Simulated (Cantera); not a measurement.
Adiabatic ignition

An adiabatic, constant-pressure homogeneous reactor starts with 2.72 % C2H4, 20.4 % O2, 76.8 % N2, equivalence ratio 0.40, at 1675 K and 11.0 bar.

Cantera simulation using GRI-Mech 3.0 (53 species, 325 reactions); the numbers are that mechanism's predictions, not measurements. GRI-Mech 3.0 was tuned for natural gas; its chemistry of ethylene as a main component is partial and can be far from experiment.

| t (s) | T (K) | x C2H4 | x O2 | x CH2CO | x CO2 | x H2 |
|---|---|---|---|---|---|---|
| 2.00e-6 | 1681 | 0.0253 | 0.202 | 0.000721 | 2.91e-5 | 0.000470 |
| 4.78e-6 | 2254 | <1e-12 | 0.128 | 6.93e-8 | 0.0235 | 0.00162 |
| 1.14e-5 | 2475 | <1e-12 | 0.121 | <1e-12 | 0.0460 | 0.000850 |
| 2.74e-5 | 2548 | <1e-12 | 0.121 | <1e-12 | 0.0514 | 0.000386 |
| 6.54e-5 | 2555 | <1e-12 | 0.121 | <1e-12 | 0.0521 | 0.000343 |
| 0.000156 | 2553 | <1e-12 | 0.120 | <1e-12 | 0.0521 | 0.000341 |
| 0.000374 | 2551 | <1e-12 | 0.120 | <1e-12 | 0.0521 | 0.000339 |
| 0.000894 | 2546 | <1e-12 | 0.118 | <1e-12 | 0.0521 | 0.000332 |
| 0.00214 | 2536 | <1e-12 | 0.116 | <1e-12 | 0.0522 | 0.000322 |
| 0.00511 | 2527 | <1e-12 | 0.114 | <1e-12 | 0.0523 | 0.000312 |
| 0.0122 | 2523 | <1e-12 | 0.113 | <1e-12 | 0.0523 | 0.000308 |
| 0.0292 | 2523 | <1e-12 | 0.113 | <1e-12 | 0.0523 | 0.000308 |
| 0.0699 | 2523 | <1e-12 | 0.113 | <1e-12 | 0.0523 | 0.000308 |
| 0.167 | 2523 | <1e-12 | 0.113 | <1e-12 | 0.0523 | 0.000308 |
| 0.400 | 2523 | <1e-12 | 0.113 | <1e-12 | 0.0523 | 0.000308 |
x: mole fraction; the columns are a selection and need not sum to one.

| Item | Value |
|---|---|
| time of steepest temperature rise | 2.98 µs |
| temperature at 0.400 s | 2523 K |
| equilibrium temperature | 2523 K |
| x(C2H4) at 0.400 s | <1e-12 (gas-phase equilibrium <1e-12) |
| x(O2) at 0.400 s | 0.113 (gas-phase equilibrium 0.113) |
| x(CH2CO) at 0.400 s | <1e-12 (gas-phase equilibrium <1e-12) |
